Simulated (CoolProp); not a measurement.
The fluid at 431.23 K and 0.164 MPa is compressed adiabatically to 0.368 MPa with isentropic efficiency 0.7. The same conditions are run with several fluids, on thermodynamics alone (safety and materials aside).

Model: reference Helmholtz-energy equation of state of each fluid (n-perfluorohexane: Gao 2022; oxygen: Schmidt 1985; the fluoroketone C6F12O (FK-5-1-12): McLinden 2015; acetone: Lemmon 2006; dimethyl ether: Wu 2011), in CoolProp.

```
fluid                                work (kJ/kg)  final temperature (K)  final density (kg/m³)
-----------------------------------  ------------  ---------------------  ---------------------
n-perfluorohexane                            11.7                  444.7                      …
oxygen                                          …                  579.8                   2.44
the fluoroketone C6F12O (FK-5-1-12)             …                  445.5                      …
acetone                                      71.4                  474.6                   5.64
dimethyl ether                                  …                  480.8                      …
```

Q: Complete the blanks.

A: 
- n-perfluorohexane, final density (kg/m³): 36.6
- oxygen, work (kJ/kg): 145
- the fluoroketone C6F12O (FK-5-1-12), work (kJ/kg): 12.6
- the fluoroketone C6F12O (FK-5-1-12), final density (kg/m³): 33.7
- dimethyl ether, work (kJ/kg): 92.4
- dimethyl ether, final density (kg/m³): 4.30

Above 300 K oxygen's equation is extrapolated.
